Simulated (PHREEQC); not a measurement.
Consider water at 20 °C with 0.007 mol/kgw TMAH, 3.1e-05 mol/kgw NaAlO2 and 0.00062 mol/kgw K2CO3. Closed to the air; pH follows from the charge balance.

Equilibrium calculation in PHREEQC: ion-association model, wateq4f.dat.

Problem. Give the saturation index SI = log(IAP/K) of Boehmite (AlOOH), Al(OH)3(a) (Al(OH)3), Gibbsite (Al(OH)3), before anything precipitates. Which could form?

Solution. Boehmite -2.26; Al(OH)3(a) -4.46; Gibbsite -1.72. All of them are undersaturated. (pH 11.97.)

(CH3)4N+ isn't in the database: it is added as a free cation with an ion size of 4 Å.
